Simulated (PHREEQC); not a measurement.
PHREEQC input (Pitzer model, pitzer.dat):

```
SOLUTION 1
  temp 25
  units mol/kgw
  pH 7 charge
  S(6) 0.19
  Na 0.38
  Cl 0.066
  K 0.066
END
```

Output (species under 1e-12 mol/kgw left out):

```
Initial solution 1.

-----------------------------Solution composition------------------------------

	Elements           Molality       Moles

	Cl                6.600e-02   6.600e-02
	K                 6.600e-02   6.600e-02
	Na                3.800e-01   3.800e-01
	S(6)              1.900e-01   1.900e-01

----------------------------Description of solution----------------------------

                                       pH  =   7.273      Charge balance
                                       pe  =   4.000
    Specific Conductance (µS/cm,  25°C)  = 34147
                        Density (g/cm³)  =   1.02361
                               Volume (L)  =   1.00811
                        Activity of water  =   0.990
                 Ionic strength (mol/kgw)  =   6.360e-01
                       Mass of water (kg)  =   1.000e+00
                 Total alkalinity (eq/kg)  =   1.732e-15
                       Temperature (°C)  =  25.00
                  Electrical balance (eq)  =  -2.560e-11
 Percent error, 100*(Cat-|An|)/(Cat+|An|)  =  -0.00
                               Iterations  =   7
                         Gamma iterations  =   3
                      Osmotic coefficient  =   0.77068
                         Density of water  =   0.99704
                                  Total H  = 1.110124e+02
                                  Total O  = 5.626622e+01

----------------------------Distribution of species----------------------------

                                                    MacInnes  MacInnes
                                MacInnes       Log       Log       Log    mole V
   Species          Molality    Activity  Molality  Activity     Gamma  cm³/mol

   OH-             2.991e-07   1.881e-07    -6.524    -6.726    -0.201     -2.69
   H+              9.722e-08   5.328e-08    -7.012    -7.273    -0.261      0.00
   H2O             5.551e+01   9.903e-01     1.744    -0.004     0.000     18.07
Cl            6.600e-02
   Cl-             6.600e-02   4.177e-02    -1.180    -1.379    -0.199     18.77
K             6.600e-02
   K+              6.600e-02   3.781e-02    -1.180    -1.422    -0.242      9.64
Na            3.800e-01
   Na+             3.800e-01   2.268e-01    -0.420    -0.644    -0.224     -0.53
S(6)          1.900e-01
   SO4-2           1.900e-01   2.489e-02    -0.721    -1.604    -0.883     18.25
   HSO4-           2.019e-07   1.264e-07    -6.695    -6.898    -0.204     40.94

------------------------------Saturation indices-------------------------------

  Phase               SI** log IAP   log K(298 K,   1 atm)

  Arcanite         -2.57     -4.45   -1.88  K2SO4
  Glaserite        -4.32     -8.12   -3.80  NaK3(SO4)2
  H2O(g)           -1.51     -0.00    1.50  H2O
  Halite           -3.61     -2.02    1.58  NaCl
  Mirabilite       -1.69     -2.93   -1.24  Na2SO4:10H2O
  Misenite        -55.44    -66.25  -10.81  K8H6(SO4)7
  Sylvite          -3.70     -2.80    0.90  KCl
  Thenardite       -2.59     -2.89   -0.30  Na2SO4

**For a gas, SI = log10(fugacity). Fugacity = pressure * phi / 1 atm.
  For ideal gases, phi = 1.
```

Precipitation was switched off in this run. Rows of some solids may be left out of the saturation table. The pe isn't typed and stays at its default of 4, so the indices of metals, sulfur and redox gases mean little.
